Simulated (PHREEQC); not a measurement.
PHREEQC input (ion-association model, phreeqc.dat):

```
SOLUTION 1
  temp 25
  units mol/kgw
  pH 7 charge
  F 0.079
  N(-3) 0.032
END
```

Output:

```
Initial solution 1.

-----------------------------Solution composition------------------------------

	Elements           Molality       Moles

	F                 7.900e-02   7.900e-02
	N(-3)             3.200e-02   3.200e-02

----------------------------Description of solution----------------------------

                                       pH  =   2.941      Charge balance
                                       pe  =   4.000
    Specific Conductance (µS/cm,  25°C)  = 3927
                        Density (g/cm³)  =   0.99801
                               Volume (L)  =   1.00413
                        Activity of water  =   0.998
                 Ionic strength (mol/kgw)  =   3.332e-02
                       Mass of water (kg)  =   1.000e+00
                 Total alkalinity (eq/kg)  =  -4.700e-02
                       Temperature (°C)  =  25.00
                  Electrical balance (eq)  =  -1.170e-13
 Percent error, 100*(Cat-|An|)/(Cat+|An|)  =  -0.00
                               Iterations  =   7
                                  Total H  = 1.111874e+02
                                  Total O  = 5.550622e+01

----------------------------Distribution of species----------------------------

                                               Log       Log       Log    mole V
   Species          Molality    Activity  Molality  Activity     Gamma  cm³/mol

   H+              1.318e-03   1.147e-03    -2.880    -2.941    -0.060      0.00
   OH-             1.052e-11   8.810e-12   -10.978   -11.055    -0.077     -3.93
   H2O             5.551e+01   9.982e-01     1.744    -0.001     0.000     18.07
F             7.900e-02
   HF              4.114e-02   4.146e-02    -1.386    -1.382     0.003     12.50
   F-              2.878e-02   2.410e-02    -1.541    -1.618    -0.077     -1.17
   HF2-            4.542e-03   3.834e-03    -2.343    -2.416    -0.074     22.20
H(0)          1.848e-17
   H2              9.240e-18   9.311e-18   -17.034   -17.031     0.003     28.61
N(-3)         3.200e-02
   NH4+            3.200e-02   2.656e-02    -1.495    -1.576    -0.081     18.08
   NH3             1.310e-08   1.320e-08    -7.883    -7.880     0.003     24.42
O(0)          0.000e+00
   O2              0.000e+00   0.000e+00   -58.323   -58.320     0.003     30.40

------------------------------Saturation indices-------------------------------

  Phase               SI** log IAP   log K(298 K,   1 atm)

  H2(g)           -13.93    -17.03   -3.10  H2
  H2O(g)           -1.50     -0.00    1.50  H2O
  NH3(g)           -9.68     -7.88    1.80  NH3
  O2(g)           -55.43    -58.32   -2.89  O2

**For a gas, SI = log10(fugacity). Fugacity = pressure * phi / 1 atm.
  For ideal gases, phi = 1.
```

Precipitation was switched off in this run. Rows of some solids may be left out of the saturation table. The pe isn't typed and stays at its default of 4, so the indices of metals, sulfur and redox gases mean little. The printed conductance leaves out ions that have no diffusion coefficient in the database.
